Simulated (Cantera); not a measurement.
## Stirred combustor or abatement burner

A perfectly stirred reactor is fed with CH3OH : O2 : N2 : H2O = 1 : 2.54 : 20.1 : 0.49 (molar parts), at 3750 Torr; it is adiabatic with a 400 K inlet, and is followed from long to short residence time, starting on the burning branch (τ in s: 0.15, 0.039, 0.01, 0.0028, 0.00073, 0.00019, 5.1e-05, 1.4e-05, 3.6e-06).

Model: GRI-Mech 3.0 (53 species, 325 reactions), integrated in Cantera. GRI-Mech 3.0 was tuned for natural gas; its chemistry of methanol as a main component is partial and can be far from experiment.

```tsv
τ (s)	T (K)	x CH3OH	x O2	x H2O	x HCN	x H2O2	x CH2O	x H
0.15	1155	0.000407	0.0467	0.0992	<1e-12	1.68e-5	0.000171	2.11e-7
0.039	400	0.0414	0.105	0.0203	<1e-12	<1e-12	<1e-12	<1e-12
0.010	400	0.0414	0.105	0.0203	<1e-12	<1e-12	<1e-12	<1e-12
0.0028	400	0.0414	0.105	0.0203	<1e-12	<1e-12	<1e-12	<1e-12
0.00073	400	0.0414	0.105	0.0203	<1e-12	<1e-12	<1e-12	<1e-12
0.00019	400	0.0414	0.105	0.0203	<1e-12	<1e-12	<1e-12	<1e-12
5.1e-5	400	0.0414	0.105	0.0203	<1e-12	<1e-12	<1e-12	<1e-12
1.4e-5	400	0.0414	0.105	0.0203	<1e-12	<1e-12	<1e-12	<1e-12
3.6e-6	400	0.0414	0.105	0.0203	<1e-12	<1e-12	<1e-12	<1e-12
```
x: mole fraction; the columns are a selection and need not sum to one.
